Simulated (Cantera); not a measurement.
Standard-state values (1 bar) from the NASA 1993 polynomials, evaluated with Cantera. Values are per mole of reaction as written; species without (g) are pure solids or liquids, kept so even where they would boil at 1 bar.

3 Li3N + NO2(g) = 9 Li + 2 N2O(g)

| T (K) | ΔH° (kJ) | ΔS° (J/K) | ΔG° (kJ) | log10 K | condensed phases |
|---|---|---|---|---|---|
| 400 | (withheld) | (withheld) | (withheld) | (withheld) | Li3N(s), Li(s) |
| 450 | (withheld) | (withheld) | (withheld) | (withheld) | Li3N(s), Li(s) |
| 500 | 656.4 | 350.9 | 481.0 | -50.25 | Li3N(s), Li(l) |
| 550 | (withheld) | (withheld) | (withheld) | (withheld) | Li3N(s), Li(l) |
| 600 | 657.7 | 353.2 | 445.8 | -38.81 | Li3N(s), Li(l) |
| 650 | 657.2 | 352.4 | 428.1 | -34.40 | Li3N(s), Li(l) |
| 700 | 656.0 | 350.6 | 410.5 | -30.63 | Li3N(s), Li(l) |

Complete the blanks.


- 400, ΔH° (kJ): 626.1
- 400, ΔS° (J/K): 283.9
- 400, ΔG° (kJ): 512.5
- 400, log10 K: -66.93
- 450, ΔH° (kJ): 627.7
- 450, ΔS° (J/K): 287.8
- 450, ΔG° (kJ): 498.2
- 450, log10 K: -57.83
- 550, ΔH° (kJ): 657.4
- 550, ΔS° (J/K): 352.8
- 550, ΔG° (kJ): 463.4
- 550, log10 K: -44.01
